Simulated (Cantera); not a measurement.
A closed system holds: 1 mol CF4, 0.032 mol CH4, 1.1 mol H2, equilibrated at 0.133 bar.

These are equilibrium values from Cantera (NASA tables, ideal gas, pure condensed phases), not measurements of a reactor. Candidate condensed phases: C, C6H6, C7H8, C8H18; 95 gas species. Equilibrium is a limit: real reactors are often held back by kinetics, nucleation or transport. All values below are at 2752 °C.

Base state: HF 0.610, F 0.288, CF2 0.0593, CF 0.0351, C3 0.00305, H 0.00298, C 0.000481, C2 0.000311 (mole fractions); condensed: C(graphite).

Q: What changes in the equilibrium state with this change: 0.16 mol Cl2 added?

A: 
| species | before | after |
|---|---|---|
| HF | 0.610 | 0.559 |
| F | 0.288 | 0.271 |
| Cl | 0 | 0.0759 |
| CF2 | 0.0593 | 0.0523 |
| CF | 0.0351 | 0.0330 |
| HCl | 0 | 0.00149 |
| ClF | 0 | 4.25e-5 |
| CF4 | 5.88e-5 | 4.57e-5 |
| CF3 | 0.000302 | 0.000250 |
| C2F2 | 3.57e-5 | 3.15e-5 |
| C(graphite), mol | 0.631 | 0.634 |
